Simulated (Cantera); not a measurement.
# Stirred combustor or abatement burner

A perfectly stirred reactor is fed with C₂H₄ : O₂ : N₂ = 1 : 4.76 : 21.9 (molar parts), at 760 Torr; it is adiabatic with a 323 K inlet, and is followed from long to short residence time, starting on the burning branch (τ in s: 0.16, 0.071, 0.031, 0.014, 0.006, 0.0026, 0.0011, 0.0005, 0.00022, 9.5e-05, 4.2e-05).

Cantera simulation using GRI-Mech 3.0 (53 species, 325 reactions); the numbers are that mechanism's predictions, not measurements. GRI-Mech 3.0 was tuned for natural gas; its chemistry of ethylene as a main component is partial and can be far from experiment.

```
τ (s)    T (K)    x C₂H₄    x O₂       x H      x CO   x CH₂CO     x NO
-------  -----  --------  ------  --------  --------  --------  -------
0.16      1693   4.96e-6  0.0636   1.83e-5  0.000443   2.70e-6  1.69e-5
0.071     1688   7.86e-6  0.0637   3.97e-5  0.000750   4.54e-6  1.49e-5
0.031     1681   1.24e-5  0.0638   8.65e-5   0.00127   7.57e-6  1.25e-5
0.014     1669   1.93e-5  0.0641  0.000179   0.00209   1.21e-5  1.05e-5
0.0060    1650   3.11e-5  0.0646  0.000373   0.00350   1.95e-5  9.23e-6
0.0026    1622   5.17e-5  0.0656  0.000725   0.00573   3.06e-5  8.59e-6
0.0011    1577   9.43e-5  0.0675   0.00130   0.00945   4.92e-5  7.68e-6
0.00050   1516  0.000190  0.0708   0.00190    0.0153   8.15e-5  5.60e-6
0.00022   1392  0.000727  0.0803   0.00175    0.0282  0.000212  1.53e-6
9.5e-5     323    0.0362   0.172    <1e-12    <1e-12    <1e-12   <1e-12
4.2e-5     323    0.0362   0.172    <1e-12    <1e-12    <1e-12   <1e-12
```
x: mole fraction; the columns are a selection and need not sum to one.
